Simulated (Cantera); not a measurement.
A perfectly stirred reactor is fed with 59.9 % CH₄, 31.7 % CO₂, 8.38 % N₂, at 180 Torr; it is held at 1673 K, and followed from long to short residence time.

Computed with Cantera and GRI-Mech 3.0 (53 species, 325 reactions). GRI-Mech 3.0 stops at C3 and has no aromatics, soot or wall deposition, so with more carbon than oxygen in the feed, carbon stays in small species such as C2H2 where larger ones or solid carbon would form.

Problem. Predict: x(CH₄) at τ = 0.810 s; x(CO₂) at τ = 0.810 s; x(C₂H) at τ = 0.810 s; x(C₂H₄) at τ = 0.810 s; x(CH₄) at τ = 66.0 ms; x(CO₂) at τ = 66.0 ms; x(C₂H) at τ = 66.0 ms; x(C₂H₄) at τ = 66.0 ms.

Solution. 
- x(CH₄) at τ = 0.810 s = 0.0617
- x(CO₂) at τ = 0.810 s = 0.0343
- x(C₂H) at τ = 0.810 s = 2.02e-7
- x(C₂H₄) at τ = 0.810 s = 0.00106
- x(CH₄) at τ = 66.0 ms = 0.225
- x(CO₂) at τ = 66.0 ms = 0.160
- x(C₂H) at τ = 66.0 ms = 1.43e-7
- x(C₂H₄) at τ = 66.0 ms = 0.00393
